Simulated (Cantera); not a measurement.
# Silicon oxide and oxynitride deposition: SiH2Cl2 + O3 + H2

A closed system holds: 1 mol SiH2Cl2, 0.32 mol O3, 11 mol H2.

These are equilibrium values from Cantera (NASA tables, ideal gas, pure condensed phases), not measurements of a reactor. Candidate condensed phases: H2O, Si, SiO2; 30 gas species. Each liquid is taken as pure. Mutual solubility and eutectic melting of coexisting phases are not modelled. The tables' values for SiCl3 are old estimates. The tables hold silica as quartz up to 1696 K and as liquid above; real silica turns to tridymite and cristobalite and melts near 1996 K. The numbers say what is thermodynamically allowed, not how fast it happens.

Task: Map the stable condensed phases over T = 1525, 1550, 1575, 1600, 1625, 1650, 1675, 1700, 1725, 1750, 1775, 1800, 1825, 1850 K and P in Pa = 5, 13, 36, 98, 260, 710, 1900, 5100, 14000, 37000, 100000.

Result: 
```
T in K \ P in Pa
              5     13     36     98    260    710   1900   5100  14000  37000 100000
   1850       A      A      A      A      A      A      A      A      A      B      B
   1825       A      A      A      A      A      A      A      A      A      B      B
   1800       A      A      A      A      A      A      A      A      B      B      B
   1775       A      A      A      A      A      A      A      A      B      B      B
   1750       A      A      A      A      A      A      A      A      B      B      B
   1725       A      A      A      A      A      A      A      B      B      B      B
   1700       A      A      A      A      A      A      A      B      B      B      C
   1675       A      A      A      A      A      A      A      B      B      B      C
   1650       A      A      A      A      A      A      B      B      B      B      C
   1625       A      A      A      A      A      A      B      B      B      C      C
   1600       A      A      A      A      A      A      B      B      B      C      C
   1575       A      A      A      A      A      B      B      B      C      C      C
   1550       A      A      A      A      A      B      B      B      C      C      C
   1525       A      A      A      A      B      B      B      C      C      C      C
```
A: gas only; B: SiO2; C: Si + SiO2.
